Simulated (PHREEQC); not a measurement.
PHREEQC input (ion-association model, phreeqc.dat):

```
SOLUTION 1
  temp 25
  units mmol/kgw
  pH 7 charge
  Cl 92
  Ca 46
  S(6) 0.1
  Na 0.2
END
USE solution 1
INCREMENTAL_REACTIONS true
KINETICS 1
  Pyrite
    -m0 0.44
    -parms 0.4 0.67 0.5 -0.11
  -steps 20000 11700 18500 29400 46400 74000 117000 185000 294000 464000 740000 1.17e+06 1.85e+06 2.94e+06 4.64e+06 7.4e+06
  -cvode true
EQUILIBRIUM_PHASES 1
  Gypsum 0 0
  Fe(OH)3(a) 0 0
  Halite 0 0
  O2(g) -0.68 10
SELECTED_OUTPUT 1
  -reset false
  -pH true
  -pe true
  -ionic_strength true
  -water true
  -kinetic_reactants Pyrite
  -totals Ca Cl Fe Na S Fe(2) Fe(3) S(-2) S(6)
  -molalities H+ Ca+2 Na+ Fe+2 Cl- SO4-2 OH- O2 HSO4- S-2
    HS- H2S CaOH+ CaSO4 CaHSO4+ NaOH NaSO4- FeOH+ Fe(OH)3- FeCl+
    FeSO4 FeHSO4+ Fe(HS)2 Fe(HS)3- Fe+3 FeOH+2 Fe(OH)2+ Fe(OH)3 Fe(OH)4- Fe(OH)2
    Fe2(OH)2+4 Fe3(OH)4+5 FeCl+2 FeCl2+ FeCl3 FeSO4+ FeHSO4+2 Fe(SO4)2-
  -equilibrium_phases Gypsum Fe(OH)3(a) Halite
  -saturation_indices Pyrite
PRINT
  -reset false
END
```

Selected output (columns that matter, 11 of 16 rows; time (s) added in front):

```
time (s)	pH	mu	Ca	Cl	Fe	Na	S	m_H+	m_Ca+2	m_Na+	Fe(OH)3(a)	si_Pyrite	k_Pyrite	dk_Pyrite
20000	4.6714	0.13812	0.046	0.092	5.3318e-06	0.0002	0.00011616	2.6238e-05	0.045944	0.00019998	2.7463e-06	-233.79	0.43999	-8.0781e-06
50200	4.3315	0.13815	0.046	0.092	1.3487e-05	0.0002	0.00013724	5.7386e-05	0.045934	0.00019998	5.1339e-06	-232.29	0.43998	-6.3522e-06
79600	4.1689	0.13817	0.046	0.092	2.1937e-05	0.0002	0.0001566	8.3445e-05	0.045924	0.00019997	6.3603e-06	-231.53	0.43997	-9.6765e-06
126000	4.0139	0.13821	0.046	0.092	3.6115e-05	0.0002	0.00018594	0.00011924	0.04591	0.00019997	6.8555e-06	-230.76	0.43996	-1.4672e-05
317000	3.7269	0.13838	0.046	0.092	9.9818e-05	0.0002	0.00029964	0.00023092	0.045856	0.00019995	0	-229.21	0.4399	-3.4332e-05
796000	3.4184	0.13881	0.046	0.092001	0.00023198	0.0002	0.00056395	0.00046991	0.045731	0.00019991	0	-227.64	0.43977	-7.9885e-05
1.26e+06	3.2684	0.1392	0.046	0.092001	0.00035329	0.0002	0.00080658	0.00066382	0.04562	0.00019987	0	-226.87	0.43965	-0.00012131
2e+06	3.1202	0.13982	0.046001	0.092001	0.00053954	0.0002	0.0011791	0.00093413	0.045456	0.00019981	0	-226.11	0.43946	-0.00018624
5.02e+06	2.8342	0.142	0.046001	0.092002	0.0012553	0.0002	0.0026105	0.0018058	0.044886	0.0001996	0	-224.7	0.43874	-0.00043214
1.26e+07	2.5601	0.14617	0.046002	0.092004	0.0029253	0.00020001	0.0059505	0.0033995	0.043818	0.0001992	0	-223.43	0.43707	-0.0010078
2e+07	2.4244	0.14941	0.046003	0.092005	0.0044746	0.00020001	0.0090493	0.0046516	0.043014	0.00019889	0	-222.85	0.43553	-0.0015492
```

Species that the database lacks are ignored.
